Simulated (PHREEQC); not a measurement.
PHREEQC input (ion-association model, wateq4f.dat):

```
SOLUTION 1
  temp 23
  units mol/kgw
  pH 7 charge
  As(5) 0.01
  Cl 0.031
  S(6) 0.00064
  Cu(2) 0.00064
END
```

Output (species under 1e-08 mol/kgw left out):

```
Initial solution 1.

-----------------------------Solution composition------------------------------

	Elements           Molality       Moles

	As(5)             1.000e-02   1.000e-02
	Cl                3.100e-02   3.100e-02
	Cu(2)             6.400e-04   6.400e-04
	S(6)              6.400e-04   6.400e-04

----------------------------Description of solution----------------------------

                                       pH  =   1.550      Charge balance
                                       pe  =   4.000
                        Activity of water  =   0.999
                 Ionic strength (mol/kgw)  =   3.449e-02
                       Mass of water (kg)  =   1.000e+00
                 Total alkalinity (eq/kg)  =  -4.100e-02
                       Temperature (°C)  =  23.00
                  Electrical balance (eq)  =  -1.654e-12
 Percent error, 100*(Cat-|An|)/(Cat+|An|)  =  -0.00
                               Iterations  =   9
                                  Total H  = 1.110734e+02
                                  Total O  = 5.554878e+01

----------------------------Distribution of species----------------------------

                                               Log       Log       Log    mole V
   Species          Molality    Activity  Molality  Activity     Gamma  cm³/mol

   H+              3.240e-02   2.815e-02    -1.490    -1.550    -0.061      0.00
   H2O             5.551e+01   9.987e-01     1.744    -0.001     0.000     18.06
As(5)         1.000e-02
   H3AsO4          8.216e-03   8.282e-03    -2.085    -2.082     0.003     (0)
   H2AsO4-         1.784e-03   1.503e-03    -2.749    -2.823    -0.074     (0)
Cl            3.100e-02
   Cl-             3.098e-02   2.593e-02    -1.509    -1.586    -0.077     (0)
   CuCl+           2.420e-05   2.032e-05    -4.616    -4.692    -0.076     (0)
   CuCl2           2.747e-07   2.769e-07    -6.561    -6.558     0.003     (0)
Cu(2)         6.400e-04
   Cu+2            6.075e-04   3.214e-04    -3.216    -3.493    -0.276     (0)
   CuCl+           2.420e-05   2.032e-05    -4.616    -4.692    -0.076     (0)
   CuSO4           8.016e-06   8.080e-06    -5.096    -5.093     0.003     (0)
   CuCl2           2.747e-07   2.769e-07    -6.561    -6.558     0.003     (0)
S(6)          6.400e-04
   HSO4-           3.881e-04   3.273e-04    -3.411    -3.485    -0.074     (0)
   SO4-2           2.439e-04   1.248e-04    -3.613    -3.904    -0.291     (0)
   CuSO4           8.016e-06   8.080e-06    -5.096    -5.093     0.003     (0)

------------------------------Saturation indices-------------------------------

  Phase               SI** log IAP   log K(296 K,   1 atm)

  Antlerite       -16.47     -8.18    8.29  Cu3(OH)4SO4
  As2O5(cr)       -12.43     -4.16    8.27  As2O5
  Atacamite       -11.35     -3.92    7.43  Cu2(OH)3Cl
  Brochantite     -23.92     -8.58   15.34  Cu4(OH)6SO4
  Chalcanthite     -4.75     -7.40   -2.65  CuSO4:5H2O
  Cu(OH)2          -9.11     -0.39    8.72  Cu(OH)2
  Cu3(AsO4)2:6w   -12.47    -47.60  -35.12  Cu3(AsO4)2:6H2O
  CuOCuSO4        -19.50     -7.79   11.71  CuO:CuSO4
  CuSO4           -10.50     -7.40    3.10  CuSO4
  H2(g)           -11.10    -14.24   -3.14  H2
  H2O(g)           -1.56     -0.00    1.56  H2O
  Langite         -25.56     -8.58   16.99  Cu4(OH)6SO4:H2O
  Melanothallite  -10.46     -6.67    3.79  CuCl2
  O2(g)           -61.67    -64.55   -2.88  O2
  Tenorite         -8.09     -0.39    7.70  CuO

**For a gas, SI = log10(fugacity). Fugacity = pressure * phi / 1 atm.
  For ideal gases, phi = 1.
```

No solid was allowed to form. The database has no arsenate complexes of Cu. Rows of some solids may be left out of the saturation table. The pe isn't typed and stays at its default of 4, so the indices of metals, sulfur and redox gases mean little.
